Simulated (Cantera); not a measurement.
## Reactions in the system F-H-Mg-S

Cantera with NASA thermochemical tables; ideal gases at 1 bar, condensed phases pure. Values are per mole of reaction as written; species without (g) are pure solids or liquids, kept so even where they would boil at 1 bar.

2 HF(g) + 4 Mg(g) + SF₆(g) → 4 MgF₂ + H₂S(g)

```csv
T (K),ΔH° (kJ),ΔS° (J/K),ΔG° (kJ),log10 K,condensed phases
1350,-3268.9,-703.3,-2319.4,89.74,MgF₂(s)
1425,-3262.7,-698.9,-2266.8,83.09,MgF₂(s)
1500,-3256.5,-694.6,-2214.5,77.12,MgF₂(s)
1575,-3013.6,-536.5,-2168.6,71.92,MgF₂(l)
1650,-3003.9,-530.5,-2128.6,67.38,MgF₂(l)
1725,-2994.3,-524.8,-2089.0,63.26,MgF₂(l)
1800,-2984.7,-519.4,-2049.8,59.48,MgF₂(l)
1875,-2975.1,-514.1,-2011.1,56.02,MgF₂(l)
1950,-2965.5,-509.1,-1972.7,52.84,MgF₂(l)
2025,-2955.9,-504.3,-1934.7,49.90,MgF₂(l)
```
